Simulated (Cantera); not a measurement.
What does this Cantera script print?

```python
import numpy as np
import cantera as ct

gas = ct.Solution("gri30.yaml")
gas.TPX = 1800, 100000, {'C3H8': 1, 'O2': 16.1, 'N2': 60.6}
reactor = ct.IdealGasReactor(gas, energy="on", clone=False)
net = ct.ReactorNet([reactor])
net.rtol, net.atol = 1e-08, 1e-16
show = ['C3H8', 'O2', 'C2H2', 'CH2O', 'H2O2', 'OH']
times = np.geomspace(2e-06, 0.5, 14)

steps = ct.SolutionArray(gas, extra=["t"])
rows = []
print(f"{'t/s':>10s}{'T/K':>9s}{'P/Pa':>11s}" + "".join(f"{s:>11s}" for s in show))
for t in times:
    while net.time < t:
        t_next = net.step()
        steps.append(gas.state, t=t_next)
    rows.append([np.interp(t, steps.t, y) for y in (steps.T, steps.P, *steps(*show).X.T)])
    print(f"{t:10.3e}{rows[-1][0]:9.1f}{rows[-1][1]:11.4g}" + "".join(f"{x:11.3e}" for x in rows[-1][2:]))
rate = np.gradient(steps.T, steps.t)
print("integrator steps:", len(steps.t))
if steps.T.max() > steps.T[0] + 200:
    print(f"time of steepest temperature rise: {steps.t[rate.argmax()]:.4e} s")
gas.TPX = 1800, 100000, {'C3H8': 1, 'O2': 16.1, 'N2': 60.6}
gas.equilibrate("UV")
print(f"equilibrium (UV): T = {gas.T:.1f} K  " + "  ".join(f"{s} {gas[s].X[0]:.3e}" for s in show))
```

Output:

```
       t/s      T/K       P/Pa       C3H8         O2       C2H2       CH2O       H2O2         OH
 2.000e-06   1782.3  9.929e+04  1.068e-02  2.060e-01  3.624e-06  1.238e-04  1.457e-06  2.394e-04
 5.203e-06   1784.4  1.001e+05  5.953e-03  2.013e-01  9.739e-05  1.233e-03  3.916e-06  7.067e-04
 1.354e-05   2164.8  1.252e+05  4.541e-11  1.512e-01  3.504e-05  7.484e-05  2.258e-07  9.066e-03
 3.521e-05   2241.9  1.294e+05  2.391e-42  1.346e-01  2.522e-18  8.754e-12  1.184e-07  1.247e-02
 9.161e-05   2355.7  1.351e+05  1.244e-51  1.336e-01  7.655e-23  4.548e-12  9.796e-08  1.252e-02
 2.383e-04   2482.5  1.413e+05  7.188e-53  1.359e-01  5.165e-23  2.290e-12  1.069e-07  1.060e-02
 6.200e-04   2537.2  1.439e+05  1.775e-53  1.366e-01  2.861e-23  1.523e-12  1.491e-07  9.086e-03
 1.613e-03   2536.0  1.438e+05  1.547e-53  1.357e-01  2.572e-23  1.453e-12  1.508e-07  8.901e-03
 4.196e-03   2527.9  1.433e+05  1.240e-53  1.338e-01  2.207e-23  1.370e-12  1.475e-07  8.674e-03
 1.092e-02   2516.0  1.426e+05  8.869e-54  1.309e-01  1.748e-23  1.253e-12  1.427e-07  8.344e-03
 2.840e-02   2508.2  1.421e+05  7.105e-54  1.291e-01  1.498e-23  1.181e-12  1.397e-07  8.135e-03
 7.388e-02   2507.3   1.42e+05  6.917e-54  1.289e-01  1.470e-23  1.173e-12  1.393e-07  8.110e-03
 1.922e-01   2507.3   1.42e+05  6.917e-54  1.289e-01  1.470e-23  1.173e-12  1.393e-07  8.110e-03
 5.000e-01   2507.3   1.42e+05  6.917e-54  1.289e-01  1.470e-23  1.173e-12  1.393e-07  8.110e-03
integrator steps: 1564
time of steepest temperature rise: 1.1425e-05 s
equilibrium (UV): T = 2507.3 K  C3H8 1.548e-53  O2 1.289e-01  C2H2 1.698e-23  CH2O 1.173e-12  H2O2 1.393e-07  OH 8.110e-03
```

Computed with Cantera and GRI-Mech 3.0 (53 species, 325 reactions). GRI-Mech 3.0 was tuned for natural gas; its chemistry of propane as a main component is partial and can be far from experiment.
